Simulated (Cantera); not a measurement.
Cantera with NASA thermochemical tables; ideal gases at 1 bar, condensed phases pure. Values are per mole of reaction as written; species without (g) are pure solids or liquids, kept so even where they would boil at 1 bar.

**Question.** Between 300 and 725 K, where is each reaction favourable under standard conditions?
- 3 N₂(g) + 2 AlCl₃(g) + 12 H₂(g) = 6 NH₄Cl + 2 Al

**Answer.** 
- 3 N₂(g) + 2 AlCl₃(g) + 12 H₂(g) = 6 NH₄Cl + 2 Al: ΔG° is -74 kJ at 300 K and 814 kJ at 725 K; it changes sign between 300 and 475 K. ΔH° is -669 kJ and ΔS° -2046 J/K at 725 K.
